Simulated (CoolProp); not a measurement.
Vapour-liquid equilibrium of R125 (1) + CF3OCH3 (HFE-143m) (2) at 0.225 MPa; x and y are mole fractions of (1).

Computed with CoolProp (multi-fluid Helmholtz-energy mixture model, Lemmon 2005 and Akasaka 2012; pair parameters Bell 2016).

```tsv
x	bubble temperature (K)	y at the bubble point	dew temperature at overall composition x (K)	liquid density (mol/L)
0.05	267.6	0.108	268.7	11.83
0.15	264.0	0.296	266.9	(withheld)
0.25	260.7	0.451	265.0	11.94
0.35	257.6	0.578	(withheld)	11.98
0.45	254.8	(withheld)	260.7	12.01
0.55	252.1	0.766	258.3	12.04
0.65	249.8	0.835	255.7	12.05
0.75	247.6	0.893	252.7	12.06
0.85	245.6	0.941	249.2	12.07
0.95	243.7	0.982	245.2	12.06
```

Problem. Complete the blanks.

Solution. 
- 0.15, liquid density (mol/L): 11.89
- 0.35, dew temperature at overall composition x (K): 262.9
- 0.45, y at the bubble point: 0.681

No azeotrope shows between x = 0.05 and 0.95.

The pair parameters rest on a limited set of measurements; away from them the model extrapolates.
